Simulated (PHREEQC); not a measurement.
Geothermal or formation water

A made-up water analysis in mmol/kgw, 50 °C, pH 6.34: Na 434; K 42.2; Ca 35.3; Mg 70.5; Cl 650; S(6) 14.8; Alkalinity (meq/kgw) 0.00391; B 0.239; Br 0.305; Ba 0.02; Si 1.5.

Valence states are taken as typed.

Computed with PHREEQC (Pitzer model, pitzer.dat).

This is a speciation only: nothing precipitates in the calculation.

**Question.** Estimate the activity of water, density.

**Answer.** activity of water 0.980; density 1.016 g/cm³.

**Question.** In which forms is C present?

**Answer.** HCO3- 68 %, CO2 31 % of the C.

Examples of supersaturated solids here: Barite. Others may be too. Complexes and solids missing from the database can't appear. Constants without temperature data keep their 25 °C values here.
